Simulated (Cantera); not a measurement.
A perfectly stirred reactor is fed with CH3OH : O2 : N2 : H2O = 1 : 1.5 : 5.64 : 1.9 (molar parts), at 5.00 bar; it is adiabatic with a 698 K inlet, and is followed from long to short residence time, starting on the burning branch (τ in s: 0.051, 0.022, 0.0095, 0.0041, 0.0018, 0.00075, 0.00032, 0.00014, 6e-05).

Cantera simulation using GRI-Mech 3.0 (53 species, 325 reactions); the numbers are that mechanism's predictions, not measurements. GRI-Mech 3.0 was tuned for natural gas; its chemistry of methanol as a main component is partial and can be far from experiment.

x: mole fraction; the columns are a selection and need not sum to one.

| τ (s) | T (K) | x CH3OH | x O2 | x H2O | x CH2O | x CH2 | x NO | x H2O2 |
|---|---|---|---|---|---|---|---|---|
| 0.051 | 2191 | 6.99e-7 | 0.00352 | 0.363 | 6.85e-7 | 1.67e-8 | 0.000438 | 1.81e-7 |
| 0.022 | 2185 | ? | ? | 0.362 | ? | ? | ? | ? |
| 0.0095 | 2174 | 3.04e-6 | 0.00475 | 0.361 | 2.91e-6 | 5.72e-8 | 0.000155 | 2.67e-7 |
| 0.0041 | 2157 | 5.95e-6 | 0.00582 | 0.359 | 5.61e-6 | 9.12e-8 | 9.57e-5 | 3.57e-7 |
| 0.0018 | 2134 | 1.11e-5 | 0.00724 | 0.357 | 1.03e-5 | 1.35e-7 | 6.15e-5 | 4.91e-7 |
| 0.00075 | 2101 | ? | ? | 0.353 | ? | ? | ? | ? |
| 0.00032 | 2059 | 3.90e-5 | 0.0118 | 0.349 | 3.55e-5 | 3.57e-7 | 2.68e-5 | 9.82e-7 |
| 0.00014 | 2007 | 7.25e-5 | 0.0149 | 0.344 | 6.49e-5 | 7.19e-7 | 1.93e-5 | 1.36e-6 |
| 6.0e-5 | 1939 | 0.000147 | 0.0194 | 0.339 | 0.000128 | 1.63e-6 | 1.36e-5 | 1.93e-6 |

**Question.** Fill in the missing entries.

**Answer.** 
- 0.022, x CH3OH: 1.49e-6
- 0.022, x O2: 0.00401
- 0.022, x CH2O: 1.44e-6
- 0.022, x CH2: 3.25e-8
- 0.022, x NO: 0.000260
- 0.022, x H2O2: 2.13e-7
- 0.00075, x CH3OH: 2.11e-5
- 0.00075, x O2: 0.00923
- 0.00075, x CH2O: 1.94e-5
- 0.00075, x CH2: 2.07e-7
- 0.00075, x NO: 3.96e-5
- 0.00075, x H2O2: 6.98e-7
